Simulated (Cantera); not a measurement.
Mixture: C2H4 : O2 : N2 = 1 : 4.84 : 18.2 (molar parts), at 825 Torr, adiabatic and at constant volume. Ignition delay is the time to a rise of 400 K.

Model: GRI-Mech 3.0 (53 species, 325 reactions), integrated in Cantera. GRI-Mech 3.0 was tuned for natural gas; its chemistry of ethylene as a main component is partial and can be far from experiment. Where the delays flatten at high temperature, the 400 K rule measures the pace of heat release, not the induction time.

### Question
What does this change do: constant pressure in place of constant volume?

### Answer
```tsv
quantity	before	after
delay at 1175 K	0.602 ms	0.618 ms
delay at 1275 K	0.128 ms	0.135 ms
delay at 1375 K	61.1 µs	65.1 µs
delay at 1475 K	36.7 µs	39.3 µs
delay at 1575 K	24.6 µs	26.5 µs
apparent activation energy between 1525 and 1625 K	75 kJ/mol	74 kJ/mol
```
